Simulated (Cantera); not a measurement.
Charge: 1 mol SiO₂, 0.019 mol H₂.

These are equilibrium values from Cantera (NASA tables, ideal gas, pure condensed phases), not measurements of a reactor. Candidate condensed phases: H₂O, Si, SiO₂; 18 gas species. The tables hold silica as quartz up to 1696 K and as liquid above; real silica turns to tridymite and cristobalite and melts near 1996 K. Kinetics and transport are ignored.

**Question.** What condenses at these points (T in K, P in Pa): (2098, 1); (1898, 63000); (1798, 16000); (1698, 4000); (1498, 250)?

**Answer.** 
```
T (K)  P in Pa  condensed phases  Si condensed (%)
-----  -------  ----------------  ----------------
2098         1          gas only               0.0
1898     63000              SiO₂             100.0
1798     16000              SiO₂             100.0
1698      4000              SiO₂             100.0
1498       250              SiO₂             100.0
```
